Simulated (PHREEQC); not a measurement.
**Alkaline etch or developer (model solution)**

A solution holds 0.0014 mol KOH and 0.00011 mol NaAlO2 per kg of water, at 80 °C. Closed to the air; pH follows from the charge balance.

The numbers come from PHREEQC with the ion-association model, wateq4f.dat.

Question: Give the saturation index SI = log(IAP/K) of Gibbsite (Al(OH)3), Al(OH)3(a) (Al(OH)3), before anything precipitates. Which could form?

Answer: Gibbsite -1.30; Al(OH)3(a) -3.57. All of them are undersaturated. (pH 9.74.)

Away from 25 °C the constants follow the database's enthalpies or fits; those with neither stay at their 25 °C values.

A positive SI says that a solid can form, not how fast.
